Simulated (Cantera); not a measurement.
Cantera run:

```python
import numpy as np
import cantera as ct

gas_names = """
    C CN CO CO2 C2 CCN CNC C2N2 C2O C3 C3O2 C4 C4N2 C5 N NCO NO NO2 NO3 N2 N2O O O2 O3 Si SiC SiC2 SiN
    SiO SiO2 Si2 Si2C Si2N Si3
""".split()
cond_names = """
    C(gr) Si(cr) Si(L) SiC(b) SiO2(Lqz) SiO2(hqz) SiO2(L) Si2N2O(s) Si3N4(a)
""".split()


# ... load() reads the species with a 1 bar reference pressure and builds the phases ...
atoms = {
    'SiC': {'Si': 1, 'C': 1},
    'CO2': {'C': 1, 'O': 2},
    'N2': {'N': 2},
}
top_T = {'C(gr)': 4500, 'SiC(b)': 3050, 'Si2N2O(s)': 2100, 'Si3N4(a)': 2400}  # K; cautious upper limits of use, not melting points


# ... equilibrate(T, P, feed) seeds the gas with the atoms and calls Mixture.equilibrate('TP', solver="vcs", rtol=1e-11, max_steps=5000) ...
results = []
feed = {'SiC': 1, 'CO2': 0.04, 'N2': 130}  # mol
P = 1333.22  # Pa
for T in [1223, 1323, 1423, 1523, 1623, 1723, 1823, 1923, 2023, 2123]:
    mix = equilibrate(T, P, feed)
    results.append((T, P, feed, dict(zip(mix.species_names, mix.species_moles))))
    x = sorted(zip(gas.X, gas.species_names), reverse=True)
    print(f"T = {T:g} K  P = {P:g} Pa  gas = {mix.phase_moles(0):.4g} mol")
    print("   x: " + "  ".join(f"{s} {v:.3e}" for v, s in x if v > 1e-05))
    print("   condensed (mol): " + ("  ".join(f"{mix.phase(i).name} {mix.phase_moles(i):.4g}"
          for i in range(1, mix.n_phases) if mix.phase_moles(i) > 1e-12) or "none"))
```

Result:

```
T = 1223 K  P = 1333.22 Pa  gas = 129.4 mol
   x: N2 1.000e+00
   condensed (mol): C(gr) 1.039  Si2N2O(s) 0.07947  Si3N4(a) 0.2804
T = 1323 K  P = 1333.22 Pa  gas = 129.4 mol
   x: N2 1.000e+00  CO 4.713e-05
   condensed (mol): C(gr) 1.034  Si2N2O(s) 0.0739  Si3N4(a) 0.2841
T = 1423 K  P = 1333.22 Pa  gas = 130.1 mol
   x: N2 9.995e-01  CO 5.123e-04
   condensed (mol): SiC(b) 0.9734  Si2N2O(s) 0.01324
T = 1523 K  P = 1333.22 Pa  gas = 130.1 mol
   x: N2 9.994e-01  CO 5.952e-04  SiO 1.991e-05
   condensed (mol): SiC(b) 0.9626  Si3N4(a) 0.01161
T = 1623 K  P = 1333.22 Pa  gas = 130.1 mol
   x: N2 9.994e-01  CO 4.880e-04  SiO 1.270e-04
   condensed (mol): SiC(b) 0.9765  Si3N4(a) 0.00226
T = 1723 K  P = 1333.22 Pa  gas = 130.1 mol
   x: N2 9.994e-01  CO 4.670e-04  SiO 1.480e-04  Si 1.043e-05
   condensed (mol): SiC(b) 0.9792
T = 1823 K  P = 1333.22 Pa  gas = 130.1 mol
   x: N2 9.993e-01  CO 4.924e-04  SiO 1.226e-04  Si 5.740e-05
   condensed (mol): SiC(b) 0.9758
T = 1923 K  P = 1333.22 Pa  gas = 130.1 mol
   x: N2 9.992e-01  CO 5.599e-04  Si 1.849e-04  SiO 5.500e-05
   condensed (mol): SiC(b) 0.9665
T = 2023 K  P = 1333.22 Pa  gas = 130.1 mol
   x: N2 9.991e-01  CO 6.070e-04  Si 2.921e-04  SiC2 1.021e-05
   condensed (mol): SiC(b) 0.956
T = 2123 K  P = 1333.22 Pa  gas = 130.2 mol
   x: N2 9.981e-01  Si 1.073e-03  CO 6.069e-04  SiC2 7.607e-05  Si2C 4.785e-05  SiN 2.444e-05  CN 2.215e-05
   condensed (mol): C(gr) 0.09781  SiC(b) 0.8328
```

These are equilibrium values from Cantera (NASA tables, ideal gas, pure condensed phases), not measurements of a reactor. N2 is the only nitrogen source here; it is nearly inert below about 1500 K, so the nitride shown seldom forms there in practice. Mutual solubility and eutectic melting of coexisting phases are not modelled. The tables' values for SiN are old estimates; treat these amounts as uncertain.
